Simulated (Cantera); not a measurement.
An isothermal, constant-pressure homogeneous reactor starts with C2H6 : O2 : N2 = 0.021 : 0.0021 : 1 (molar parts), at 1075 K and 8.50 bar.

Cantera simulation using GRI-Mech 3.0 (53 species, 325 reactions); the numbers are that mechanism's predictions, not measurements. GRI-Mech 3.0 stops at C3 and has no aromatics, soot or wall deposition, so with more carbon than oxygen in the feed, carbon stays in small species such as C2H2 where larger ones or solid carbon would form.

One state of this run: x C2H6 = 0.00698; x O2 = 1.65e-5; x CO2 = 2.04e-5; x C2H = <1e-12; x N2O = 4.80e-9; x H2O2 = 1.60e-8; x HCO = 2.00e-10. x: mole fraction; the columns are a selection and need not sum to one.

Problem. Which value of t (s) does it belong to?
A) 0.106
B) 0.000461
C) 7.52e-5
D) 0.00283

Solution. A, 0.106
